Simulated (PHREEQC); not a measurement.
## Copper plating or etch bath

Make-up at 35 °C: 1.8 mmol/kgw Cu(BF4)2, 0.00046 mmol/kgw HNO3 and 0.0029 mmol/kgw KCl. Closed to the air; pH follows from the charge balance.

The numbers come from PHREEQC with the ion-association model, wateq4f.dat.

**Question.** Give the saturation index SI = log(IAP/K) of CuF2:2H2O (CuF2:2H2O), Tenorite (CuO), Cu(OH)2 (Cu(OH)2), before anything precipitates. Which could form?

**Answer.** CuF2:2H2O -3.72; Tenorite -4.07; Cu(OH)2 -5.09. All of them are undersaturated. (pH 3.04.)

Real BF4- forms and hydrolyses slowly; the run takes it at equilibrium.
